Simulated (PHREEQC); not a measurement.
Model water analysis in mg/L, 5 °C, pH 8.01, pe 12.5:

| constituent | mg/L |
|---|---|
| Na | 2410 |
| K | 0.0302 |
| Ca | 22.6 |
| Mg | 102 |
| Cl | 3800 |
| S(6) as SO4 | 442 |
| Alkalinity as HCO3 | 1.63 |
| N(5) as NO3 | 61 |
| Ba | 2.75 |
| Si as SiO2 | 0.869 |
| Li | 16 |
| Sr | 78.6 |

Cl is adjusted to close the charge balance.
Valence states are taken as typed.

Model: ion-association model, phreeqc.dat, run in PHREEQC.

This is a speciation only: nothing precipitates in the calculation.

### Question
Order these C species by the share of C that they hold, largest first: CO3-2, HCO3-, CO2, NaHCO3, MgHCO3+.

### Answer
HCO3- (91 %), NaHCO3 (3.6 %), CO2 (2.2 %), MgHCO3+ (1.6 %), CO3-2 (0.55 %)

The pH is 8.01 and the ionic strength 0.127 mol/kgw. Examples of supersaturated solids here: Barite, Celestite. Others may be too. Complexes and solids missing from the database can't appear. Constants without temperature data keep their 25 °C values here.
